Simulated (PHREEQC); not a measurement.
Part of a PHREEQC output (ion-association model, phreeqc.dat) (species under 1e-09 mol/kgw left out):

```
Initial solution 1.

-----------------------------Solution composition------------------------------

	Elements           Molality       Moles

	F                 9.020e-02   9.020e-02
	Na                6.200e-03   6.200e-03
	S(6)              1.900e-02   1.900e-02
	Si                1.400e-02   1.400e-02

----------------------------Description of solution----------------------------

                                       pH  =   1.406      Charge balance
                                       pe  =   4.000
    Specific Conductance (µS/cm,  25°C)  = 15492
                        Density (g/cm³)  =   0.99989
                               Volume (L)  =   1.00427
                        Activity of water  =   0.998
                 Ionic strength (mol/kgw)  =   7.307e-02
                       Mass of water (kg)  =   1.000e+00
                 Total alkalinity (eq/kg)  =  -1.220e-01
                       Temperature (°C)  =  25.00
                  Electrical balance (eq)  =  -3.257e-14
 Percent error, 100*(Cat-|An|)/(Cat+|An|)  =  -0.00
                               Iterations  =  11
                                  Total H  = 1.110807e+02
                                  Total O  = 5.558334e+01

----------------------------Distribution of species----------------------------

                                               Log       Log       Log    mole V
   Species          Molality    Activity  Molality  Activity     Gamma  cm³/mol

   H+              4.686e-02   3.928e-02    -1.329    -1.406    -0.077      0.00
   H2O             5.551e+01   9.984e-01     1.744    -0.001     0.000     18.07
F             9.020e-02
   SiF6-2          1.372e-02   5.694e-03    -1.863    -2.245    -0.382     43.47
   HF              7.700e-03   7.831e-03    -2.114    -2.106     0.007     12.50
   F-              1.693e-04   1.329e-04    -3.771    -3.876    -0.105     -1.09
   HF2-            4.997e-06   3.993e-06    -5.301    -5.399    -0.097     22.29
   NaF             3.696e-07   3.759e-07    -6.432    -6.425     0.007      7.26
Na            6.200e-03
   Na+             6.119e-03   4.915e-03    -2.213    -2.308    -0.095     -1.15
   NaSO4-          8.016e-05   6.468e-05    -4.096    -4.189    -0.093     15.88
   NaF             3.696e-07   3.759e-07    -6.432    -6.425     0.007      7.26
S(6)          1.900e-02
   HSO4-           1.255e-02   1.003e-02    -1.901    -1.999    -0.097     40.50
   SO4-2           6.370e-03   2.626e-03    -2.196    -2.581    -0.385     15.41
   NaSO4-          8.016e-05   6.468e-05    -4.096    -4.189    -0.093     15.88
Si            1.400e-02
   SiF6-2          1.372e-02   5.694e-03    -1.863    -2.245    -0.382     43.47
   H4SiO4          2.800e-04   2.847e-04    -3.553    -3.546     0.007     52.08

------------------------------Saturation indices-------------------------------

  Phase               SI** log IAP   log K(298 K,   1 atm)

  Chalcedony        0.01     -3.54   -3.55  SiO2
  H2(g)           -10.86    -13.96   -3.10  H2
  H2O(g)           -1.50     -0.00    1.50  H2O
  O2(g)           -61.57    -64.46   -2.89  O2
  Quartz            0.44     -3.54   -3.98  SiO2
  SiO2(a)          -0.83     -3.54   -2.71  SiO2

**For a gas, SI = log10(fugacity). Fugacity = pressure * phi / 1 atm.
  For ideal gases, phi = 1.
```

What share of the Na does its main species hold, and what mean charge does dissolved Na carry?

Na+ holds 99 % of the Na; over all its species the charge per Na is 0.97.

Precipitation was switched off in this run. Saturation is exceeded, for instance for Quartz (slow to form); the values hold only as long as no solid forms. SiF6-2 is the database's only silicon fluoride. Rows of some solids may be left out of the saturation table. The pe isn't typed and stays at its default of 4, so the indices of metals, sulfur and redox gases mean little. The printed conductance leaves out ions that have no diffusion coefficient in the database.
